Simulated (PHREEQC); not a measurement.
Phosphoric acid bath with mixed reagents (model solution)

Solution A (0.0048 mol/kgw H3PO4, 0.22 mol/kgw HF and 6.8e-06 mol/kgw H4SiO4) is mixed with solution B (0.0082 mol/kgw Cs2CO3, 0.15 mol/kgw HF and 5.7e-05 mol/kgw Na2SiF6) at 25 °C; shares are by mass of water, 1 kg in all. Oxygen is held at 0.21 atm. CO2 from the air is kept out. The run lets Chalcedony, Nahcolite, Natron precipitate or redissolve, and no other solid.

The numbers come from PHREEQC with the ion-association model, wateq4f.dat.

Problem. Predict pH, H3PO4 (mol/kgw), H2PO4- (mol/kgw) at share of solution B = 0.2, 0.4, 0.5, 0.9, 1.

Solution. 
```tsv
share of solution B	pH	H3PO4 (mol/kgw)	H2PO4- (mol/kgw)
0.2	2.00	0.00218	0.00166
0.4	2.08	0.00149	0.00139
0.5	2.13	0.00118	0.00122
0.9	2.33	0.000181	0.000299
1	2.38	0	0
```

Species that the database lacks are ignored. wateq4f.dat counts part of the HF as a dimer, H2F2, which phreeqc.dat doesn't know; its constant is uncertain. H3PO4, which wateq4f.dat lacks, is added to it with the constant of phreeqc.dat. SiF6-2 is the database's only silicon fluoride.
